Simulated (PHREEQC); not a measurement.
HNO3 is added in steps, without added water, to 1 kg of water holding 0.0021 mol/kgw CaSO4, 0.0021 mol/kgw NaF and 3e-07 mol/kgw H4SiO4, at 25 °C. O2 is buffered at 0.21 atm. The system is closed to CO2. Only these solids could form: Gypsum, Fluorite, SiO2(a).

Base run: PHREEQC, ion-association model, phreeqc.dat. Each further column changes one thing. The table gives pH.

```csv
HNO3 added (mol),base,0.0011 mol/kgw LiOH added,0.0017 mol/kgw H3PO4 added,H4SiO4 from 3e-07 to 3e-06 mol/kgw,no solid may form
0,7.06,10.99,3.00,7.06,7.28
0.0001333,4.05,10.93,2.96,4.05,4.47
0.0003333,3.65,10.83,2.92,3.65,4.05
0.0004667,3.51,10.75,2.89,3.51,3.89
0.0006667,3.35,[?],2.85,3.35,3.72
0.0008,3.27,10.43,2.83,3.27,[?]
0.0009333,3.21,10.17,2.80,3.21,3.55
0.001133,3.12,4.66,2.77,3.12,[?]
0.001267,3.07,3.96,2.75,3.07,3.38
0.001467,3.01,3.61,2.72,3.01,3.30
0.0016,2.97,3.48,2.70,2.97,3.25
```

Q: Fill in the missing entries.

A: 
- 0.0006667, 0.0011 mol/kgw LiOH added: 10.59
- 0.0008, no solid may form: 3.63
- 0.001133, no solid may form: 3.44

SiF6-2 is the database's only silicon fluoride. In at least one series the solution becomes supersaturated in solids that the run did not let form, among them Fluorite. Solids allowed in the column '0.0017 mol/kgw H3PO4 added': Gypsum, Hydroxyapatite, Fluorite, SiO2(a).
